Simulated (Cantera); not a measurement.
Predominance diagram of Ca at 1502 °C against the partial pressures of O2 and Cl2 (log10, bar). Source: NASA polynomial tables (part measured, part estimated), evaluated in Cantera. Candidates: Ca(l), CaCl2(l), CaO(s). Only these pure phases compete in this equilibrium. Not in the tables: oxide halides.

```
log p(Cl2) \ log p(O2)
        columns: -17, -16.2, -15.4, -14.6, -13.8, -13, -12.1, -11.3, -10.5, -9.7, -8.9, -8.1, -7.3, -6.5, -5.7, -4.9, -4, -3.2, -2.4, -1.6, -0.8, 0
      0  A A A A A A A A A A A A A A A A A A A A A A
   -0.6  A A A A A A A A A A A A A A A A A A A A A A
   -1.3  A A A A A A A A A A A A A A A A A A A A A A
   -1.9  A A A A A A A A A A A A A A A A A A A A A A
   -2.6  A A A A A A A A A A A A A A A A A A A A A A
   -3.2  A A A A A A A A A A A A A A A A A A A A A B
   -3.9  A A A A A A A A A A A A A A A A A A A B B B
   -4.5  A A A A A A A A A A A A A A A A A A B B B B
   -5.1  A A A A A A A A A A A A A A A A B B B B B B
   -5.8  A A A A A A A A A A A A A A A B B B B B B B
   -6.4  A A A A A A A A A A A A A B B B B B B B B B
   -7.1  A A A A A A A A A A A B B B B B B B B B B B
   -7.7  A A A A A A A A A A B B B B B B B B B B B B
   -8.4  A A A A A A A A B B B B B B B B B B B B B B
     -9  A A A A A A A B B B B B B B B B B B B B B B
```

A: CaCl2(l); B: CaO(s).
